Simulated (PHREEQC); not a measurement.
PHREEQC input (ion-association model, wateq4f.dat):

```
SOLUTION 1
  temp 25
  units mmol/kgw
  pH 7 charge
  F 8.406
  N(-3) 0.053
END
```

Output (species under 1e-12 mol/kgw left out):

```
Initial solution 1.

-----------------------------Solution composition------------------------------

	Elements           Molality       Moles

	F                 8.406e-03   8.406e-03
	N(-3)             5.300e-05   5.300e-05

----------------------------Description of solution----------------------------

                                       pH  =   2.698      Charge balance
                                       pe  =   4.000
                        Activity of water  =   1.000
                 Ionic strength (mol/kgw)  =   2.156e-03
                       Mass of water (kg)  =   1.000e+00
                 Total alkalinity (eq/kg)  =  -8.353e-03
                       Temperature (°C)  =  25.00
                  Electrical balance (eq)  =  -6.120e-14
 Percent error, 100*(Cat-|An|)/(Cat+|An|)  =  -0.00
                               Iterations  =   7
                                  Total H  = 1.110210e+02
                                  Total O  = 5.550622e+01

----------------------------Distribution of species----------------------------

                                               Log       Log       Log    mole V
   Species          Molality    Activity  Molality  Activity     Gamma  cm³/mol

   H+              2.103e-03   2.005e-03    -2.677    -2.698    -0.021      0.00
   OH-             5.258e-12   4.993e-12   -11.279   -11.302    -0.022     (0)
   H2O             5.551e+01   9.998e-01     1.744    -0.000     0.000     18.07
F             8.406e-03
   HF              6.013e-03   6.016e-03    -2.221    -2.221     0.000     (0)
   F-              2.107e-03   2.001e-03    -2.676    -2.699    -0.022     (0)
   H2F2            9.426e-05   9.431e-05    -4.026    -4.025     0.000     (0)
   HF2-            4.864e-05   4.619e-05    -4.313    -4.335    -0.022     (0)
N(-3)         5.300e-05
   NH4+            5.300e-05   5.035e-05    -4.276    -4.298    -0.022     (0)
   NH3             1.431e-11   1.431e-11   -10.844   -10.844     0.000     (0)

------------------------------Saturation indices-------------------------------

  Phase               SI** log IAP   log K(298 K,   1 atm)

  H2(g)           -13.40    -16.55   -3.15  H2
  H2O(g)           -1.51     -0.00    1.51  H2O
  NH3(g)          -12.61    -10.84    1.77  NH3
  O2(g)           -56.40    -59.29   -2.89  O2

**For a gas, SI = log10(fugacity). Fugacity = pressure * phi / 1 atm.
  For ideal gases, phi = 1.
```

No solid was allowed to form. Rows of some solids may be left out of the saturation table. The pe isn't typed and stays at its default of 4, so the indices of metals, sulfur and redox gases mean little.
